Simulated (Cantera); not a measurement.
Cantera run:

```python
import numpy as np
import cantera as ct

gas_names = """
    AL ALH ALO ALOH ALO2 ALO2H AL2 AL2O AL2O2 H HALO HO2 H2 H2O H2O2 O OH O2 O3
""".split()
cond_names = """
    AL(cr) AL(L) AL2O3(a) AL2O3(L) H2O(s) H2O(L)
""".split()


# ... load() reads the species with a 1 bar reference pressure and builds the phases ...
atoms = {
    'Al': {'AL': 1},
    'H2O': {'H': 2, 'O': 1},
    'H2': {'H': 2},
}
top_T = {}  # K; cautious upper limits of use, not melting points


# ... equilibrate(T, P, feed) seeds the gas with the atoms and calls Mixture.equilibrate('TP', solver="vcs", rtol=1e-11, max_steps=5000) ...
results = []
feed = {'Al': 1, 'H2O': 0.011, 'H2': 1.8}  # mol
for P in [10, 61, 370, 2200, 13000, 82000, 500000, 3000000]:
    for T in [623, 698, 773, 848, 923, 998, 1073, 1148, 1223, 1298, 1373, 1448, 1523, 1598]:
        mix = equilibrate(T, P, feed)
        results.append((T, P, feed, dict(zip(mix.species_names, mix.species_moles))))

for T, P, feed, n in results:
    print(f"{T:7g} {P:10.4g}  " + (" + ".join(c for c in cond_names if n.get(c, 0) > 1e-12) or "gas only"))
```

It prints:

```
    623         10  AL(cr) + AL2O3(a)
    698         10  AL(cr) + AL2O3(a)
    773         10  AL(cr) + AL2O3(a)
    848         10  AL(cr) + AL2O3(a)
    923         10  AL(cr) + AL2O3(a)
    998         10  AL(L) + AL2O3(a)
   1073         10  AL(L) + AL2O3(a)
   1148         10  AL(L) + AL2O3(a)
   1223         10  AL(L) + AL2O3(a)
   1298         10  AL(L) + AL2O3(a)
   1373         10  AL(L) + AL2O3(a)
   1448         10  AL(L)
   1523         10  AL(L)
   1598         10  gas only
    623         61  AL(cr) + AL2O3(a)
    698         61  AL(cr) + AL2O3(a)
    773         61  AL(cr) + AL2O3(a)
    848         61  AL(cr) + AL2O3(a)
    923         61  AL(cr) + AL2O3(a)
    998         61  AL(L) + AL2O3(a)
   1073         61  AL(L) + AL2O3(a)
   1148         61  AL(L) + AL2O3(a)
   1223         61  AL(L) + AL2O3(a)
   1298         61  AL(L) + AL2O3(a)
   1373         61  AL(L) + AL2O3(a)
   1448         61  AL(L) + AL2O3(a)
   1523         61  AL(L)
   1598         61  AL(L)
    623        370  AL(cr) + AL2O3(a)
    698        370  AL(cr) + AL2O3(a)
    773        370  AL(cr) + AL2O3(a)
    848        370  AL(cr) + AL2O3(a)
    923        370  AL(cr) + AL2O3(a)
    998        370  AL(L) + AL2O3(a)
   1073        370  AL(L) + AL2O3(a)
   1148        370  AL(L) + AL2O3(a)
   1223        370  AL(L) + AL2O3(a)
   1298        370  AL(L) + AL2O3(a)
   1373        370  AL(L) + AL2O3(a)
   1448        370  AL(L) + AL2O3(a)
   1523        370  AL(L) + AL2O3(a)
   1598        370  AL(L)
    623       2200  AL(cr) + AL2O3(a)
    698       2200  AL(cr) + AL2O3(a)
    773       2200  AL(cr) + AL2O3(a)
    848       2200  AL(cr) + AL2O3(a)
    923       2200  AL(cr) + AL2O3(a)
    998       2200  AL(L) + AL2O3(a)
   1073       2200  AL(L) + AL2O3(a)
   1148       2200  AL(L) + AL2O3(a)
   1223       2200  AL(L) + AL2O3(a)
   1298       2200  AL(L) + AL2O3(a)
   1373       2200  AL(L) + AL2O3(a)
   1448       2200  AL(L) + AL2O3(a)
   1523       2200  AL(L) + AL2O3(a)
   1598       2200  AL(L) + AL2O3(a)
    623    1.3e+04  AL(cr) + AL2O3(a)
    698    1.3e+04  AL(cr) + AL2O3(a)
    773    1.3e+04  AL(cr) + AL2O3(a)
    848    1.3e+04  AL(cr) + AL2O3(a)
    923    1.3e+04  AL(cr) + AL2O3(a)
    998    1.3e+04  AL(L) + AL2O3(a)
   1073    1.3e+04  AL(L) + AL2O3(a)
   1148    1.3e+04  AL(L) + AL2O3(a)
   1223    1.3e+04  AL(L) + AL2O3(a)
   1298    1.3e+04  AL(L) + AL2O3(a)
   1373    1.3e+04  AL(L) + AL2O3(a)
   1448    1.3e+04  AL(L) + AL2O3(a)
   1523    1.3e+04  AL(L) + AL2O3(a)
   1598    1.3e+04  AL(L) + AL2O3(a)
    623    8.2e+04  AL(cr) + AL2O3(a)
    698    8.2e+04  AL(cr) + AL2O3(a)
    773    8.2e+04  AL(cr) + AL2O3(a)
    848    8.2e+04  AL(cr) + AL2O3(a)
    923    8.2e+04  AL(cr) + AL2O3(a)
    998    8.2e+04  AL(L) + AL2O3(a)
   1073    8.2e+04  AL(L) + AL2O3(a)
   1148    8.2e+04  AL(L) + AL2O3(a)
   1223    8.2e+04  AL(L) + AL2O3(a)
   1298    8.2e+04  AL(L) + AL2O3(a)
   1373    8.2e+04  AL(L) + AL2O3(a)
   1448    8.2e+04  AL(L) + AL2O3(a)
   1523    8.2e+04  AL(L) + AL2O3(a)
   1598    8.2e+04  AL(L) + AL2O3(a)
    623      5e+05  AL(cr) + AL2O3(a)
    698      5e+05  AL(cr) + AL2O3(a)
    773      5e+05  AL(cr) + AL2O3(a)
    848      5e+05  AL(cr) + AL2O3(a)
    923      5e+05  AL(cr) + AL2O3(a)
    998      5e+05  AL(L) + AL2O3(a)
   1073      5e+05  AL(L) + AL2O3(a)
   1148      5e+05  AL(L) + AL2O3(a)
   1223      5e+05  AL(L) + AL2O3(a)
   1298      5e+05  AL(L) + AL2O3(a)
   1373      5e+05  AL(L) + AL2O3(a)
   1448      5e+05  AL(L) + AL2O3(a)
   1523      5e+05  AL(L) + AL2O3(a)
   1598      5e+05  AL(L) + AL2O3(a)
    623      3e+06  AL(cr) + AL2O3(a)
    698      3e+06  AL(cr) + AL2O3(a)
    773      3e+06  AL(cr) + AL2O3(a)
    848      3e+06  AL(cr) + AL2O3(a)
    923      3e+06  AL(cr) + AL2O3(a)
    998      3e+06  AL(L) + AL2O3(a)
   1073      3e+06  AL(L) + AL2O3(a)
   1148      3e+06  AL(L) + AL2O3(a)
   1223      3e+06  AL(L) + AL2O3(a)
   1298      3e+06  AL(L) + AL2O3(a)
   1373      3e+06  AL(L) + AL2O3(a)
   1448      3e+06  AL(L) + AL2O3(a)
   1523      3e+06  AL(L) + AL2O3(a)
   1598      3e+06  AL(L) + AL2O3(a)
```

Equilibrium computed with Cantera from the NASA thermochemical tables; the gas is ideal and each condensed phase is pure. Mutual solubility and eutectic melting of coexisting phases are not modelled. Gases not in the tables: Al(OH)3.
